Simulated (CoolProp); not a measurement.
A simple Rankine cycle with CF3OCH3 (HFE-143m): condensing at 288.15 K, boiler at 2.35 MPa, turbine inlet 395.9 K, turbine efficiency 0.7, pump efficiency 0.7, no recuperator. Each further row changes one setting.

Values from CoolProp's reference Helmholtz-energy equation of state, Akasaka 2012.

```
case                             thermal efficiency (%)  net work (kJ/kg)  heat in (kJ/kg)  turbine exit temperature (K)  volume ratio over the turbine
-------------------------------  ----------------------  ----------------  ---------------  ----------------------------  -----------------------------
as stated                                          10.5              28.6              274                         344.9                           5.89
turbine inlet 415.9 K                              10.5              31.5              300                         366.8                           5.71
condensing temperature 280.15 K                    11.6              33.2              285                         338.9                           7.60
boiler pressure 1.65 MPa                            8.7              24.8              284                         358.4                           3.94
turbine efficiency 0.6                              8.8              24.2              274                         349.1                           5.98
```
